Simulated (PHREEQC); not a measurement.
Part of a PHREEQC output (ion-association model, wateq4f.dat) (species under 1e-09 mol/kgw left out):

```
Initial solution 1.

-----------------------------Solution composition------------------------------

	Elements           Molality       Moles

	C(4)              3.874e-02   3.874e-02  Equilibrium with CO2(g)
	Cl                1.300e-02   1.300e-02
	N(-3)             3.200e-01   3.200e-01
	P                 1.600e-01   1.600e-01
	Rb                1.300e-02   1.300e-02

----------------------------Description of solution----------------------------

                                       pH  =   7.219      Charge balance
                                       pe  =   4.000
                        Activity of water  =   0.991
                 Ionic strength (mol/kgw)  =   4.530e-01
                       Mass of water (kg)  =   1.000e+00
                 Total alkalinity (eq/kg)  =   1.600e-01
                       Total CO2 (mol/kg)  =   3.874e-02
                       Temperature (°C)  =  25.00
                  Electrical balance (eq)  =   4.928e-13
 Percent error, 100*(Cat-|An|)/(Cat+|An|)  =   0.00
                               Iterations  =   7
                                  Total H  = 1.125238e+02
                                  Total O  = 5.625936e+01

----------------------------Distribution of species----------------------------

                                               Log       Log       Log    mole V
   Species          Molality    Activity  Molality  Activity     Gamma  cm³/mol

   OH-             2.562e-07   1.641e-07    -6.591    -6.785    -0.194     (0)
   H+              7.873e-08   6.044e-08    -7.104    -7.219    -0.115      0.00
   H2O             5.551e+01   9.907e-01     1.744    -0.004     0.000     18.07
C(4)          3.874e-02
   HCO3-           3.559e-02   2.482e-02    -1.449    -1.605    -0.156     (0)
   CO2             3.067e-03   3.405e-03    -2.513    -2.468     0.045     (0)
   CO3-2           8.138e-05   1.926e-05    -4.090    -4.715    -0.626     (0)
Cl            1.300e-02
   Cl-             1.300e-02   8.457e-03    -1.886    -2.073    -0.187     (0)
N(-3)         3.200e-01
   NH4+            3.178e-01   2.324e-01    -0.498    -0.634    -0.136     (0)
   NH3             2.192e-03   2.192e-03    -2.659    -2.659     0.000     (0)
P             1.600e-01
   HPO4-2          1.220e-01   2.719e-02    -0.913    -1.566    -0.652     (0)
   H2PO4-          3.795e-02   2.647e-02    -1.421    -1.577    -0.156     (0)
   PO4-3           5.948e-06   2.028e-07    -5.226    -6.693    -1.467     (0)
   H3PO4           2.122e-07   2.355e-07    -6.673    -6.628     0.045     (0)
Rb            1.300e-02
   Rb+             1.300e-02   9.508e-03    -1.886    -2.022    -0.136     (0)

------------------------------Saturation indices-------------------------------

  Phase               SI** log IAP   log K(298 K,   1 atm)

  CO2(g)           -1.00     -2.47   -1.47  CO2
  H2(g)           -22.44    -25.59   -3.15  H2
  H2O(g)           -1.51     -0.00    1.51  H2O
  NH3(g)           -4.43     -2.66    1.77  NH3
  O2(g)           -38.32    -41.21   -2.89  O2

**For a gas, SI = log10(fugacity). Fugacity = pressure * phi / 1 atm.
  For ideal gases, phi = 1.
```

Q: What share of the C does its main species hold, and what mean charge does dissolved C carry?

A: HCO3- holds 92 % of the C; over all its species the charge per C is -0.92.

No solid was allowed to form. Carbamate, which ammonia and carbonate form, is missing from the database. H3PO4, which wateq4f.dat lacks, is added to it with the constant of phreeqc.dat. Rows of some solids may be left out of the saturation table. The pe isn't typed and stays at its default of 4, so the indices of metals, sulfur and redox gases mean little.
